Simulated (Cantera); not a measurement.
What does this Cantera script print?

```python
import numpy as np
import cantera as ct

gas = ct.Solution("gri30.yaml")
gas.TPX = 700, 420000, {'C2H4': 1, 'O2': 4.17, 'N2': 15.8}
flame = ct.FreeFlame(gas, width=0.015)
flame.set_refine_criteria(ratio=3, slope=0.08, curve=0.16)
flame.transport_model = "mixture-averaged"
flame.solve(loglevel=0, auto=True)
z, T = flame.grid, flame.T
thick = (T[-1] - T[0]) / np.gradient(T, z).max()
show = ['C2H4', 'O2', 'H', 'N2O', 'CO', 'O']
print(f"laminar burning velocity  {flame.velocity[0] * 100:.3f} cm/s")
print(f"burnt temperature         {T[-1]:.1f} K")
print(f"thermal thickness         {thick * 1e3:.4f} mm")
print(f"grid points               {len(z)}")
z0 = z[flame.heat_release_rate.argmax()]
print(f"{'z/mm':>9s}{'T/K':>9s}{'u/(m/s)':>9s}" + "".join(f"{s:>11s}" for s in show))
rows = []
for k in (-3, -2, -1.5, -1, -0.5, -0.25, 0, 0.25, 0.5, 1, 2, 4, 8):
    zz = z0 + k * thick
    rows.append([k * thick, np.interp(zz, z, T), np.interp(zz, z, flame.velocity),
                 *(np.interp(zz, z, flame.X[gas.species_index(s)]) for s in show)])
    print(f"{rows[-1][0] * 1e3:9.3f}{rows[-1][1]:9.1f}{rows[-1][2]:9.3f}" + "".join(f"{x:11.3e}" for x in rows[-1][3:]))
```

Result:

```
laminar burning velocity  189.190 cm/s
burnt temperature         2324.5 K
thermal thickness         0.0762 mm
grid points               137
     z/mm      T/K  u/(m/s)       C2H4         O2          H        N2O         CO          O
   -0.229    700.1    1.893  4.768e-02  1.988e-01  3.073e-13  8.409e-13  2.905e-06  1.134e-12
   -0.152    700.7    1.895  4.765e-02  1.987e-01  2.841e-11  1.125e-11  2.856e-05  9.194e-11
   -0.114    703.8    1.905  4.756e-02  1.983e-01  6.835e-10  8.474e-11  1.611e-04  1.835e-09
   -0.076    722.3    1.959  4.707e-02  1.965e-01  1.933e-08  7.207e-10  1.008e-03  3.604e-08
   -0.038    912.9    2.499  4.034e-02  1.796e-01  1.602e-05  1.419e-08  1.069e-02  5.132e-06
   -0.019   1250.6    3.462  2.475e-02  1.488e-01  3.382e-04  6.252e-08  2.998e-02  1.110e-04
    0.000   1621.2    4.538  6.680e-03  1.114e-01  1.536e-03  2.022e-07  5.174e-02  9.642e-04
    0.019   1820.2    5.108  5.596e-04  8.775e-02  2.754e-03  4.565e-07  5.582e-02  3.357e-03
    0.038   1902.1    5.321  1.934e-05  7.700e-02  3.319e-03  7.256e-07  4.773e-02  5.376e-03
    0.076   1998.5    5.547  2.773e-08  6.831e-02  3.334e-03  1.004e-06  3.293e-02  5.991e-03
    0.152   2112.7    5.813  2.551e-13  6.205e-02  2.334e-03  1.153e-06  1.962e-02  4.795e-03
    0.305   2212.9    6.048  1.437e-20  5.851e-02  1.072e-03  1.282e-06  1.155e-02  2.863e-03
    0.609   2279.7    6.203  1.602e-25  5.655e-02  4.003e-04  1.246e-06  6.425e-03  1.481e-03
```

Computed with Cantera and GRI-Mech 3.0 (53 species, 325 reactions). GRI-Mech 3.0 was tuned for natural gas; its chemistry of ethylene as a main component is partial and can be far from experiment. Burning velocities carry a grid error of a few per cent, more on coarse grids.
